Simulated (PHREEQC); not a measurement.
## City or well water: speciation

Synthetic water in mg/L, 25 °C, pH 6.38, pe 10.4:

```tsv
constituent	mg/L
Na	80.2
K	16.9
Ca	104
Mg	49.4
Cl	286
S(6) as SO4	78.6
Alkalinity as HCO3	235
Ba	2.75
Ni	4
Cu(2)	1.15
Cd	38.7
Pb	2.73
```

Valence states are taken as typed.

The numbers come from PHREEQC with the ion-association model, wateq4f.dat.

This is a speciation only: nothing precipitates in the calculation.

Question: What ionic strength does the model give?

Answer: ionic strength 0.0182 mol/kgw.

Question: In which forms is Cu present?

Answer: CuCO3 34 %, CuHCO3+ 32 %, Cu+2 29 %, Cu(OH)2 2.1 %, CuSO4 1.3 % of the Cu.

The solution is supersaturated, for example in Otavite, Barite, so a real one may precipitate; this is no full list. Species that the database lacks are ignored. The database's nickel carbonate constants are estimates that later reviews lower a good deal.
